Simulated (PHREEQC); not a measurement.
Make-up at 25 °C: 0.41 mol MgSO4 and 0.083 mol NaCl per kg of water. Closed to the air; pH follows from the charge balance.

Model: Pitzer model, pitzer.dat, run in PHREEQC.

Q: Give the saturation index SI = log(IAP/K) of Kieserite (MgSO4:H2O), Brucite (Mg(OH)2), Halite (NaCl), before anything precipitates. Which could form?

A: Kieserite -2.66; Brucite -4.98; Halite -4.17. All of them are undersaturated.
